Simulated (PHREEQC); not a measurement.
PHREEQC input (ion-association model, wateq4f.dat):

```
SOLUTION_SPECIES
  PO4-3 + 3H+ = H3PO4  # constants of phreeqc.dat
    -log_k 21.721
    -delta_h -10.1 kJ
SOLUTION 1
  temp 49
  units mol/kgw
  pH 7 charge
  P 0.2
  K 0.2
  S(6) 5.1e-05
END
```

Output (species under 1e-10 mol/kgw left out):

```
Initial solution 1.

-----------------------------Solution composition------------------------------

	Elements           Molality       Moles

	K                 2.000e-01   2.000e-01
	P                 2.000e-01   2.000e-01
	S(6)              5.100e-05   5.100e-05

----------------------------Description of solution----------------------------

                                       pH  =   4.401      Charge balance
                                       pe  =   4.000
                        Activity of water  =   0.993
                 Ionic strength (mol/kgw)  =   2.009e-01
                       Mass of water (kg)  =   1.000e+00
                 Total alkalinity (eq/kg)  =  -1.020e-04
                       Temperature (°C)  =  49.00
                  Electrical balance (eq)  =  -5.557e-15
 Percent error, 100*(Cat-|An|)/(Cat+|An|)  =  -0.00
                               Iterations  =  10
                                  Total H  = 1.114125e+02
                                  Total O  = 5.630642e+01

----------------------------Distribution of species----------------------------

                                               Log       Log       Log    mole V
   Species          Molality    Activity  Molality  Activity     Gamma  cm³/mol

   H+              5.021e-05   3.969e-05    -4.299    -4.401    -0.102      0.00
   OH-             1.798e-09   1.252e-09    -8.745    -8.902    -0.157     (0)
   H2O             5.551e+01   9.932e-01     1.744    -0.003     0.000     18.23
K             2.000e-01
   K+              1.999e-01   1.402e-01    -0.699    -0.853    -0.154     (0)
   KHPO4-          9.585e-05   7.065e-05    -4.018    -4.151    -0.132     (0)
   KSO4-           1.800e-05   1.327e-05    -4.745    -4.877    -0.132     (0)
P             2.000e-01
   H2PO4-          1.979e-01   1.459e-01    -0.703    -0.836    -0.132     (0)
   H3PO4           1.061e-03   1.111e-03    -2.974    -2.954     0.020     (0)
   HPO4-2          9.131e-04   2.585e-04    -3.039    -3.588    -0.548     (0)
   KHPO4-          9.585e-05   7.065e-05    -4.018    -4.151    -0.132     (0)
S(6)          5.100e-05
   SO4-2           3.291e-05   9.145e-06    -4.483    -5.039    -0.556     (0)
   KSO4-           1.800e-05   1.327e-05    -4.745    -4.877    -0.132     (0)
   HSO4-           8.670e-08   6.236e-08    -7.062    -7.205    -0.143     (0)

------------------------------Saturation indices-------------------------------

  Phase               SI** log IAP   log K(322 K,   1 atm)

  H2(g)           -16.80    -20.05   -3.25  H2
  H2O(g)           -0.94     -0.00    0.94  H2O
  O2(g)           -42.09    -45.12   -3.03  O2

**For a gas, SI = log10(fugacity). Fugacity = pressure * phi / 1 atm.
  For ideal gases, phi = 1.
```

This is a speciation only: nothing precipitates in the calculation. Species that the database lacks are ignored. H3PO4, which wateq4f.dat lacks, is added to it with the constant of phreeqc.dat. Constants without temperature data keep their 25 °C values here. Rows of some solids may be left out of the saturation table. The pe isn't typed and stays at its default of 4, so the indices of metals, sulfur and redox gases mean little. Solids whose constants lack an enthalpy keep their 25 °C log K in the table.
